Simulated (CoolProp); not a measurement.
A single-stage vapour-compression cycle with the fluid: evaporating at 301.15 K (dew point), condensing at 371.15 K (bubble point), superheat 0 K, subcooling 2 K, compressor efficiency 0.6, no pressure losses. The same conditions are run with several fluids, on thermodynamics alone (safety and materials aside).

Computed with CoolProp (reference Helmholtz-energy equation of state of each fluid (R245fa: Akasaka 2015; R1224YDZ: Akasaka 2023; chloromethane (R40): Thol 2014; cyclohexane: Zhou 2014; methanol: de Reuck 1993; isopentane: Lemmon 2006)).

Problem. Rank R245fa, R1224YDZ, chloromethane (R40), cyclohexane, methanol, isopentane by cooling COP, highest first.

Solution. methanol (2.15), cyclohexane (1.99), chloromethane (R40) (1.87), isopentane (1.67), R245fa (1.61), R1224YDZ (1.59)

```json
[
 {"fluid": "R245fa", "pressure ratio": "7.30", "discharge temperature (K)": "378.5", "refrigerating effect (kJ/kg)": "92.4", "volumetric capacity (kJ/m³)": "872"},
 {"fluid": "R1224YDZ", "pressure ratio": "6.77", "discharge temperature (K)": "376.2", "refrigerating effect (kJ/kg)": "78.3", "volumetric capacity (kJ/m³)": "815"},
 {"fluid": "chloromethane (R40)", "pressure ratio": "4.97", "discharge temperature (K)": "459.5", "refrigerating effect (kJ/kg)": "249", "volumetric capacity (kJ/m³)": "3570"},
 {"fluid": "cyclohexane", "pressure ratio": "11.1", "discharge temperature (K)": "388.5", "refrigerating effect (kJ/kg)": "252", "volumetric capacity (kJ/m³)": "127"},
 {"fluid": "methanol", "pressure ratio": "16.8", "discharge temperature (K)": "559.2", "refrigerating effect (kJ/kg)": "973", "volumetric capacity (kJ/m³)": "253"},
 {"fluid": "isopentane", "pressure ratio": "6.78", "discharge temperature (K)": "371.2", "refrigerating effect (kJ/kg)": "174", "volumetric capacity (kJ/m³)": "534"}
]
```

The compression ends wet for: isopentane.
